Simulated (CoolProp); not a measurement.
Vapour-liquid equilibrium of R125 (1) + CF3OCH3 (HFE-143m) (2) at 254.9 K; x and y are mole fractions of (1).

Values from CoolProp's multi-fluid Helmholtz-energy mixture model, Lemmon 2005 and Akasaka 2012; pair parameters Bell 2016.

```csv
x,"bubble pressure, mixture model (bar)","bubble pressure, Raoult's law (bar)","y, mixture model","y, Raoult's law"
0.05,1.372,1.388,?,0.130
0.15,1.582,1.621,0.308,0.333
0.25,1.802,1.854,?,0.485
0.35,2.029,2.087,0.582,0.604
0.45,?,2.319,0.681,0.698
0.55,?,2.552,?,0.776
0.65,?,2.785,0.830,0.840
0.75,?,3.018,0.887,0.895
0.85,3.227,3.250,?,0.941
0.95,3.475,3.483,0.980,0.982
```

Question: Some entries are withheld; supply them.

Answer: 
- 0.05, y, mixture model: 0.115
- 0.25, y, mixture model: 0.460
- 0.45, bubble pressure, mixture model (bar): 2.262
- 0.55, bubble pressure, mixture model (bar): 2.499
- 0.55, y, mixture model: 0.762
- 0.65, bubble pressure, mixture model (bar): 2.740
- 0.75, bubble pressure, mixture model (bar): 2.982
- 0.85, y, mixture model: 0.937

The largest gap from Raoult's law is -2.8 % in bubble pressure, at x = 0.25. No azeotrope shows between x = 0.05 and 0.95.

The pair parameters rest on a limited set of measurements; away from them the model extrapolates.
